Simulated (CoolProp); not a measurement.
A single-stage vapour-compression cycle with the fluid: evaporating at 211.15 K (dew point), condensing at 235.15 K (bubble point), superheat 10 K, subcooling 8 K, compressor efficiency 0.65, no pressure losses. The same conditions are run with several fluids, on thermodynamics alone (safety and materials aside).

The numbers come from the reference Helmholtz-energy equation of state of each fluid (CH3F (R41): Lemmon 2006; R1234yf: Lemmon 2022; C3F8 (R218): Lemmon 2006; hydrogen sulfide: Lemmon 2006; R410A: Lemmon 2003; ethane: Bücker 2006) in CoolProp. Blends and air are pseudo-pure fits.

```json
[
 {"fluid": "CH3F (R41)", "cooling COP": "5.12", "pressure ratio": "2.68", "discharge temperature (K)": "303.1", "refrigerating effect (kJ/kg)": "442", "volumetric capacity (kJ/m³)": "2010"},
 {"fluid": "R1234yf", "cooling COP": "5.49", "pressure ratio": "3.68", "discharge temperature (K)": "265.6", "refrigerating effect (kJ/kg)": "186", "volumetric capacity (kJ/m³)": "217"},
 {"fluid": "C3F8 (R218)", "cooling COP": "5.53", "pressure ratio": "3.49", "discharge temperature (K)": "250.5", "refrigerating effect (kJ/kg)": "105", "volumetric capacity (kJ/m³)": "302"},
 {"fluid": "hydrogen sulfide", "cooling COP": "5.13", "pressure ratio": "3.00", "discharge temperature (K)": "325.1", "refrigerating effect (kJ/kg)": "527", "volumetric capacity (kJ/m³)": "924"},
 {"fluid": "R410A", "cooling COP": "5.28", "pressure ratio": "3.36", "discharge temperature (K)": "290.4", "refrigerating effect (kJ/kg)": "267", "volumetric capacity (kJ/m³)": "618"},
 {"fluid": "ethane", "cooling COP": "5.23", "pressure ratio": "2.37", "discharge temperature (K)": "277.3", "refrigerating effect (kJ/kg)": "424", "volumetric capacity (kJ/m³)": "2610"}
]
```
